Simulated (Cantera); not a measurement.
Mixture: 11.2 % C2H4, 18.7 % O2, 70.1 % N2, at 100000 Pa, adiabatic and at constant volume. Ignition delay is the time to a rise of 400 K.

Computed with Cantera and GRI-Mech 3.0 (53 species, 325 reactions). GRI-Mech 3.0 was tuned for natural gas; its chemistry of ethylene as a main component is partial and can be far from experiment. Where the delays flatten at high temperature, the 400 K rule measures the pace of heat release, not the induction time.

Predict: delay at 1275 K; delay at 1375 K; delay at 1475 K; delay at 1575 K; apparent activation energy between 1525 and 1625 K.


| Quantity | Value |
|---|---|
| delay at 1275 K | 0.135 ms |
| delay at 1375 K | 52.2 µs |
| delay at 1475 K | 29.3 µs |
| delay at 1575 K | 19.2 µs |
| apparent activation energy between 1525 and 1625 K | 77 kJ/mol |
